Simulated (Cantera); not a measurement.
**TiCl4 + H2O + N2 + H2 (titanium nitride, carbide and oxide coatings)**

A closed system holds: 1 mol TiCl4, 3.3 mol H2O, 38 mol N2, 210 mol H2, equilibrated at 1575 K and 7.50 Torr.

These are equilibrium values from Cantera (NASA tables, ideal gas, pure condensed phases), not measurements of a reactor. Candidate condensed phases: H2O, NH4Cl, Ti, TiCl2, TiCl3, TiCl4, TiN, TiO, TiO2, Ti2O3, Ti3O5, Ti4O7; 38 gas species. The numbers say what is thermodynamically allowed, not how fast it happens.

```yaml
x(H2): 0.827
x(N2): 0.150
x(HCl): 0.0158
x(H2O): 0.00645
x(H): 0.000378
x(Cl): 5.73e-6
n(Ti3O5(s)): 0.333 mol
gas_amount: 253.3 mol
log10 activity of Ti4O7(s) (absent): 0.00
log10 activity of Ti2O3(s) (absent): -0.39
log10 activity of Ti(β) (absent): -7.21
```
